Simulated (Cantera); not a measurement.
An isothermal, constant-pressure homogeneous reactor starts with 0.378 % C2H6, 0.219 % O2, 99.4 % N2, at 1100 K and 1100000 Pa.

Cantera simulation using GRI-Mech 3.0 (53 species, 325 reactions); the numbers are that mechanism's predictions, not measurements. GRI-Mech 3.0 stops at C3 and has no aromatics, soot or wall deposition, so with more carbon than oxygen in the feed, carbon stays in small species such as C2H2 where larger ones or solid carbon would form.

**Question.** Predict: x(C2H6) at 3.00 s; x(CO2) at 3.00 s; x(N2O) at 3.00 s; x(CH2CO) at 3.00 s.

**Answer.** 
| Property | Result |
|---|---|
| x(C2H6) at 3.00 s | 3.88e-5 (gas-phase equilibrium 4.59e-7) |
| x(CO2) at 3.00 s | 6.24e-5 (gas-phase equilibrium 9.03e-8) |
| x(N2O) at 3.00 s | 3.33e-9 (gas-phase equilibrium <1e-12) |
| x(CH2CO) at 3.00 s | 3.64e-7 (gas-phase equilibrium 4.71e-10) |
